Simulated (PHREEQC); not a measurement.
PHREEQC input (ion-association model, phreeqc.dat):

```
SOLUTION 1
  temp 20
  units mol/kgw
  pH 7 charge
  N(5) 0.00864
  K 0.00084
  C(4) 3.4e-05
END
```

Output:

```
Initial solution 1.

-----------------------------Solution composition------------------------------

	Elements           Molality       Moles

	C(4)              3.400e-05   3.400e-05
	K                 8.400e-04   8.400e-04
	N(5)              8.640e-03   8.640e-03

----------------------------Description of solution----------------------------

                                       pH  =   2.145      Charge balance
                                       pe  =   4.000
    Specific Conductance (µS/cm,  20°C)  = 2833
                        Density (g/cm³)  =   0.99852
                               Volume (L)  =   1.00206
                        Activity of water  =   1.000
                 Ionic strength (mol/kgw)  =   8.640e-03
                       Mass of water (kg)  =   1.000e+00
                 Total alkalinity (eq/kg)  =  -7.800e-03
                       Total CO2 (mol/kg)  =   3.400e-05
                       Temperature (°C)  =  20.00
                  Electrical balance (eq)  =  -2.693e-18
 Percent error, 100*(Cat-|An|)/(Cat+|An|)  =  -0.00
                               Iterations  =   9
                                  Total H  = 1.110202e+02
                                  Total O  = 5.553220e+01

----------------------------Distribution of species----------------------------

                                               Log       Log       Log    mole V
   Species          Molality    Activity  Molality  Activity     Gamma  cm³/mol

   H+              7.800e-03   7.165e-03    -2.108    -2.145    -0.037      0.00
   OH-             1.053e-12   9.552e-13   -11.977   -12.020    -0.042     -4.27
   H2O             5.551e+01   9.997e-01     1.744    -0.000     0.000     18.05
C(4)          3.400e-05
   CO2             3.400e-05   3.407e-05    -4.469    -4.468     0.001     34.19
   HCO3-           2.165e-09   1.973e-09    -8.665    -8.705    -0.040     24.35
   (CO2)2          1.794e-11   1.797e-11   -10.746   -10.745     0.001     68.37
   CO3-2           1.682e-17   1.160e-17   -16.774   -16.936    -0.161     -5.51
H(0)          7.631e-16
   H2              3.815e-16   3.823e-16   -15.418   -15.418     0.001     28.61
K             8.400e-04
   K+              8.400e-04   7.620e-04    -3.076    -3.118    -0.042      8.89
N(5)          8.640e-03
   NO3-            8.640e-03   7.824e-03    -2.063    -2.107    -0.043     29.03
O(0)          0.000e+00
   O2              0.000e+00   0.000e+00   -63.187   -63.186     0.001     29.98

------------------------------Saturation indices-------------------------------

  Phase               SI** log IAP   log K(293 K,   1 atm)

  CO2(g)           -3.06     -4.47   -1.41  CO2
  H2(g)           -12.33    -15.42   -3.09  H2
  H2O(g)           -1.63     -0.00    1.63  H2O
  O2(g)           -60.33    -63.19   -2.85  O2

**For a gas, SI = log10(fugacity). Fugacity = pressure * phi / 1 atm.
  For ideal gases, phi = 1.
```

Precipitation was switched off in this run. Rows of some solids may be left out of the saturation table. The pe isn't typed and stays at its default of 4, so the indices of metals, sulfur and redox gases mean little.
